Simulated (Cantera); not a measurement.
Cantera run, input and output.

```python
import numpy as np
import cantera as ct

gas = ct.Solution("gri30.yaml")


def delay(T, t_max=10):
    gas.TPX = T, 60000, {'C2H4': 1, 'O2': 7.5, 'N2': 28.2}
    reactor = ct.IdealGasReactor(gas, clone=False)
    net = ct.ReactorNet([reactor])
    net.rtol, net.atol = 1e-8, 1e-16
    while net.time < t_max:
        t_old, T_old = net.time, reactor.T
        net.step()
        if reactor.T > T + 400:  # ignition: a rise of 400 K
            return t_old + (T + 400 - T_old) / (reactor.T - T_old) * (net.time - t_old)
    return np.nan


taus = []
for T in [1150, 1225, 1300, 1375, 1450, 1525, 1600]:
    taus.append(delay(T))
    print(f"T0 = {T:6g} K   tau = {taus[-1]:.4e} s")
```

It prints:

```
T0 =   1150 K   tau = 8.0927e-04 s
T0 =   1225 K   tau = 3.2730e-04 s
T0 =   1300 K   tau = 1.8701e-04 s
T0 =   1375 K   tau = 1.2273e-04 s
T0 =   1450 K   tau = 8.6871e-05 s
T0 =   1525 K   tau = 6.4549e-05 s
T0 =   1600 K   tau = 4.9639e-05 s
```

Cantera simulation using GRI-Mech 3.0 (53 species, 325 reactions); the numbers are that mechanism's predictions, not measurements. GRI-Mech 3.0 was tuned for natural gas; its chemistry of ethylene as a main component is partial and can be far from experiment.
